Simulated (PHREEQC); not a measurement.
PHREEQC input (Pitzer model, pitzer.dat):

```
SOLUTION 1
  temp 10
  units mol/kgw
  pH 7 charge
  Cl 1.8
  Na 1.8
  S(6) 0.2
  Mg 0.2
END
```

Output:

```
Initial solution 1.

-----------------------------Solution composition------------------------------

	Elements           Molality       Moles

	Cl                1.800e+00   1.800e+00
	Mg                2.000e-01   2.000e-01
	Na                1.800e+00   1.800e+00
	S(6)              2.000e-01   2.000e-01

----------------------------Description of solution----------------------------

                                       pH  =   6.753      Charge balance
                                       pe  =   4.000
    Specific Conductance (µS/cm,  10°C)  = 85162
                        Density (g/cm³)  =   1.09237
                               Volume (L)  =   1.03378
                        Activity of water  =   0.934
                 Ionic strength (mol/kgw)  =   2.600e+00
                       Mass of water (kg)  =   1.000e+00
                 Total alkalinity (eq/kg)  =   6.518e-17
                       Temperature (°C)  =  10.00
                  Electrical balance (eq)  =  -8.105e-14
 Percent error, 100*(Cat-|An|)/(Cat+|An|)  =  -0.00
                               Iterations  =  10
                         Gamma iterations  =   5
                      Osmotic coefficient  =   0.94960
                         Density of water  =   0.99970
                                  Total H  = 1.110124e+02
                                  Total O  = 5.630622e+01

----------------------------Distribution of species----------------------------

                                                    MacInnes  MacInnes
                                MacInnes       Log       Log       Log    mole V
   Species          Molality    Activity  Molality  Activity     Gamma  cm³/mol

   H+              1.381e-07   1.767e-07    -6.860    -6.753     0.107      0.00
   OH-             4.217e-08   1.555e-08    -7.375    -7.808    -0.433     -0.88
   H2O             5.551e+01   9.339e-01     1.744    -0.030     0.000     18.02
Cl            1.800e+00
   Cl-             1.800e+00   9.924e-01     0.255    -0.003    -0.259     18.76
Mg            2.000e-01
   Mg+2            2.000e-01   8.089e-02    -0.699    -1.092    -0.393    -19.01
   MgOH+           1.943e-07   1.672e-07    -6.712    -6.777    -0.065     (0)
Na            1.800e+00
   Na+             1.800e+00   1.343e+00     0.255     0.128    -0.127     -0.29
S(6)          2.000e-01
   SO4-2           2.000e-01   4.864e-03    -0.699    -2.313    -1.614     20.19
   HSO4-           9.839e-08   5.457e-08    -7.007    -7.263    -0.256     40.12

------------------------------Saturation indices-------------------------------

  Phase               SI** log IAP   log K(283 K,   1 atm)

  Bischofite       -6.06     -1.28    4.78  MgCl2:6H2O
  Brucite          -5.64    -16.71  -11.07  Mg(OH)2
  Epsomite         -1.65     -3.61   -1.97  MgSO4:7H2O
  H2O(g)           -1.94     -0.03    1.91  H2O
  Halite           -1.42      0.12    1.54  NaCl
  Hexahydrite      -2.06     -3.58   -1.53  MgSO4:6H2O
  Kieserite        -3.39     -3.43   -0.04  MgSO4:H2O
  Leonhardite      -2.64     -3.52   -0.89  MgSO4:4H2O
  MgCl2_2H2O      -17.03     -1.16   15.87  MgCl2:2H2O
  MgCl2_4H2O       -8.50     -1.22    7.28  MgCl2:4H2O
  Mirabilite       -0.39     -2.35   -1.97  Na2SO4:10H2O
  Pentahydrite     -2.27     -3.55   -1.28  MgSO4:5H2O
  Thenardite       -1.83     -2.06   -0.23  Na2SO4

**For a gas, SI = log10(fugacity). Fugacity = pressure * phi / 1 atm.
  For ideal gases, phi = 1.
```

This is a speciation only: nothing precipitates in the calculation. Constants without temperature data keep their 25 °C values here. Rows of some solids may be left out of the saturation table. The pe isn't typed and stays at its default of 4, so the indices of metals, sulfur and redox gases mean little. Solids whose constants lack an enthalpy keep their 25 °C log K in the table.
